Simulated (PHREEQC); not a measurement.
PHREEQC input (ion-association model, wateq4f.dat):

```
SOLUTION 1
  temp 20
  units mol/kgw
  pH 7 charge
  Cl 0.38
  Cu(2) 0.19
  S(6) 0.27
  Na 0.54
END
```

Output (species under 1e-08 mol/kgw left out):

```
Initial solution 1.

-----------------------------Solution composition------------------------------

	Elements           Molality       Moles

	Cl                3.800e-01   3.800e-01
	Cu(2)             1.900e-01   1.900e-01
	Na                5.400e-01   5.400e-01
	S(6)              2.700e-01   2.700e-01

----------------------------Description of solution----------------------------

                                       pH  =   4.604      Charge balance
                                       pe  =   4.000
                        Activity of water  =   0.979
                 Ionic strength (mol/kgw)  =   9.350e-01
                       Mass of water (kg)  =   1.000e+00
                 Total alkalinity (eq/kg)  =   4.570e-15
                       Temperature (°C)  =  20.00
                  Electrical balance (eq)  =   1.830e-12
 Percent error, 100*(Cat-|An|)/(Cat+|An|)  =   0.00
                               Iterations  =   9
                                  Total H  = 1.110127e+02
                                  Total O  = 5.658633e+01

----------------------------Distribution of species----------------------------

                                               Log       Log       Log    mole V
   Species          Molality    Activity  Molality  Activity     Gamma  cm³/mol

   H+              3.333e-05   2.488e-05    -4.477    -4.604    -0.127      0.00
   H2O             5.551e+01   9.791e-01     1.744    -0.009     0.000     18.05
Cl            3.800e-01
   Cl-             3.624e-01   2.195e-01    -0.441    -0.659    -0.218     (0)
   CuCl+           1.584e-02   9.643e-03    -1.800    -2.016    -0.216     (0)
   CuCl2           8.673e-04   1.076e-03    -3.062    -2.968     0.094     (0)
   CuCl3-          1.258e-06   7.654e-07    -5.900    -6.116    -0.216     (0)
Cu(2)         1.900e-01
   Cu+2            9.891e-02   2.094e-02    -1.005    -1.679    -0.674     (0)
   CuSO4           7.426e-02   9.210e-02    -1.129    -1.036     0.094     (0)
   CuCl+           1.584e-02   9.643e-03    -1.800    -2.016    -0.216     (0)
   CuCl2           8.673e-04   1.076e-03    -3.062    -2.968     0.094     (0)
   Cu2(OH)2+2      4.793e-05   1.793e-05    -4.319    -4.746    -0.427     (0)
   CuOH+           1.354e-05   8.239e-06    -4.868    -5.084    -0.216     (0)
   CuCl3-          1.258e-06   7.654e-07    -5.900    -6.116    -0.216     (0)
   Cu(OH)2         5.461e-07   6.773e-07    -6.263    -6.169     0.094     (0)
Na            5.400e-01
   Na+             4.833e-01   3.457e-01    -0.316    -0.461    -0.146     (0)
   NaSO4-          5.670e-02   3.743e-02    -1.246    -1.427    -0.180     (0)
S(6)          2.700e-01
   SO4-2           1.390e-01   2.231e-02    -0.857    -1.651    -0.794     (0)
   CuSO4           7.426e-02   9.210e-02    -1.129    -1.036     0.094     (0)
   NaSO4-          5.670e-02   3.743e-02    -1.246    -1.427    -0.180     (0)
   HSO4-           7.716e-05   4.851e-05    -4.113    -4.314    -0.202     (0)

------------------------------Saturation indices-------------------------------

  Phase               SI** log IAP   log K(293 K,   1 atm)

  Antlerite         3.40     11.69    8.29  Cu3(OH)4SO4
  Atacamite         2.19      9.77    7.57  Cu2(OH)3Cl
  Brochantite       3.86     19.20   15.34  Cu4(OH)6SO4
  Chalcanthite     -0.72     -3.38   -2.66  CuSO4:5H2O
  Cu(OH)2          -1.32      7.51    8.83  Cu(OH)2
  CuOCuSO4         -7.79      4.19   11.97  CuO:CuSO4
  CuSO4            -6.57     -3.33    3.24  CuSO4
  H2(g)           -17.21    -20.34   -3.13  H2
  H2O(g)           -1.65     -0.01    1.64  H2O
  Halite           -2.69     -1.12    1.57  NaCl
  Langite           1.91     19.19   17.29  Cu4(OH)6SO4:H2O
  Melanothallite   -6.88     -3.00    3.88  CuCl2
  Mirabilite       -1.31     -2.67   -1.35  Na2SO4:10H2O
  O2(g)           -50.51    -53.37   -2.85  O2
  Tenorite         -0.29      7.52    7.81  CuO
  Thenardite       -2.40     -2.57   -0.17  Na2SO4

**For a gas, SI = log10(fugacity). Fugacity = pressure * phi / 1 atm.
  For ideal gases, phi = 1.
```

No solid was allowed to form. Saturation is exceeded, for instance for Atacamite, Antlerite; the values hold only as long as no solid forms. Caution: at this ionic strength the ion-association model is outside its range; a Pitzer model would be the better tool where its parameters exist. Species that the database lacks are ignored. Rows of some solids may be left out of the saturation table. The pe isn't typed and stays at its default of 4, so the indices of metals, sulfur and redox gases mean little.
